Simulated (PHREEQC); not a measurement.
PHREEQC input (ion-association model, wateq4f.dat):

```
SOLUTION 1
  temp 25
  units mol/kgw
  pH 7 charge
  F 0.30011
  Cs 0.00011
  Si 0.04
END
```

Output (species under 1e-12 mol/kgw left out):

```
Initial solution 1.

-----------------------------Solution composition------------------------------

	Elements           Molality       Moles

	Cs                1.100e-04   1.100e-04
	F                 3.001e-01   3.001e-01
	Si                4.000e-02   4.000e-02

----------------------------Description of solution----------------------------

                                       pH  =   1.181      Charge balance
                                       pe  =   4.000
                        Activity of water  =   0.997
                 Ionic strength (mol/kgw)  =   1.208e-01
                       Mass of water (kg)  =   1.000e+00
                 Total alkalinity (eq/kg)  =  -3.000e-01
                       Temperature (°C)  =  25.00
                  Electrical balance (eq)  =  -4.366e-10
 Percent error, 100*(Cat-|An|)/(Cat+|An|)  =  -0.00
                               Iterations  =  16
                                  Total H  = 1.111524e+02
                                  Total O  = 5.550622e+01

----------------------------Distribution of species----------------------------

                                               Log       Log       Log    mole V
   Species          Molality    Activity  Molality  Activity     Gamma  cm³/mol

   H+              8.067e-02   6.596e-02    -1.093    -1.181    -0.087      0.00
   H2O             5.551e+01   9.970e-01     1.744    -0.001     0.000     18.07
Cs            1.100e-04
   Cs+             1.100e-04   8.479e-05    -3.959    -4.072    -0.113     (0)
F             3.001e-01
   HF              4.725e-02   4.858e-02    -1.326    -1.314     0.012     (0)
   SiF6-2          4.000e-02   1.415e-02    -1.398    -1.849    -0.451     (0)
   H2F2            5.981e-03   6.150e-03    -2.223    -2.211     0.012     (0)
   F-              6.573e-04   4.911e-04    -3.182    -3.309    -0.127     (0)
   HF2-            1.225e-04   9.153e-05    -3.912    -4.038    -0.127     (0)
Si            4.000e-02
   SiF6-2          4.000e-02   1.415e-02    -1.398    -1.849    -0.451     (0)
   H4SiO4          3.384e-08   3.480e-08    -7.471    -7.458     0.012     (0)

------------------------------Saturation indices-------------------------------

  Phase               SI** log IAP   log K(298 K,   1 atm)

  Chalcedony       -3.90     -7.46   -3.55  SiO2
  Cristobalite     -3.87     -7.46   -3.59  SiO2
  H2(g)           -10.36    -13.51   -3.15  H2
  H2O(g)           -1.51     -0.00    1.51  H2O
  O2(g)           -62.47    -65.36   -2.89  O2
  Quartz           -3.48     -7.46   -3.98  SiO2
  Silicagel        -4.44     -7.46   -3.02  SiO2
  SiO2(a)          -4.74     -7.46   -2.71  SiO2

**For a gas, SI = log10(fugacity). Fugacity = pressure * phi / 1 atm.
  For ideal gases, phi = 1.
```

No solid was allowed to form. Species that the database lacks are ignored. SiF6-2 is the database's only silicon fluoride. Rows of some solids may be left out of the saturation table. The pe isn't typed and stays at its default of 4, so the indices of metals, sulfur and redox gases mean little.
